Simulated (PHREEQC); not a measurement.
PHREEQC input (Pitzer model, pitzer.dat):

```
SOLUTION 1
  temp 25
  units mol/kgw
  pH 7 charge
  Cl 1.52
  Sr 0.06
  Br 1.2
  K 1.2
END
```

Output (species under 1e-10 mol/kgw left out):

```
Initial solution 1.

-----------------------------Solution composition------------------------------

	Elements           Molality       Moles

	Br                1.200e+00   1.200e+00
	Cl                1.520e+00   1.520e+00
	K                 1.200e+00   1.200e+00
	Sr                6.000e-02   6.000e-02

----------------------------Description of solution----------------------------

                                       pH  =  -0.427      Charge balance
                                       pe  =   4.000
    Specific Conductance (µS/cm,  25°C)  = 373263
                        Density (g/cm³)  =   1.11882
                               Volume (L)  =   1.07556
                        Activity of water  =   0.896
                 Ionic strength (mol/kgw)  =   2.780e+00
                       Mass of water (kg)  =   1.000e+00
                 Total alkalinity (eq/kg)  =  -1.400e+00
                       Temperature (°C)  =  25.00
                  Electrical balance (eq)  =  -8.980e-14
 Percent error, 100*(Cat-|An|)/(Cat+|An|)  =  -0.00
                               Iterations  =  15
                         Gamma iterations  =   4
                      Osmotic coefficient  =   1.13502
                         Density of water  =   0.99704
                                  Total H  = 1.124124e+02
                                  Total O  = 5.550622e+01

----------------------------Distribution of species----------------------------

                                                    MacInnes  MacInnes
                                MacInnes       Log       Log       Log    mole V
   Species          Molality    Activity  Molality  Activity     Gamma  cm³/mol

   H+              1.400e+00   2.672e+00     0.146     0.427     0.281      0.00
   H2O             5.551e+01   8.958e-01     1.744    -0.048     0.000     18.07
Br            1.200e+00
   Br-             1.200e+00   7.672e-01     0.079    -0.115    -0.194     25.85
Cl            1.520e+00
   Cl-             1.520e+00   8.655e-01     0.182    -0.063    -0.245     19.50
K             1.200e+00
   K+              1.200e+00   9.707e-01     0.079    -0.013    -0.092     10.70
Sr            6.000e-02
   Sr+2            6.000e-02   3.070e-02    -1.222    -1.513    -0.291    -14.88

------------------------------Saturation indices-------------------------------

  Phase               SI** log IAP   log K(298 K,   1 atm)

  H2O(g)           -1.55     -0.05    1.50  H2O
  Sylvite          -0.98     -0.08    0.90  KCl

**For a gas, SI = log10(fugacity). Fugacity = pressure * phi / 1 atm.
  For ideal gases, phi = 1.
```

No solid was allowed to form. Complexes and solids missing from the database can't appear. In brines, pH and single-ion activities rest on the MacInnes convention. Rows of some solids may be left out of the saturation table. The pe isn't typed and stays at its default of 4, so the indices of metals, sulfur and redox gases mean little.
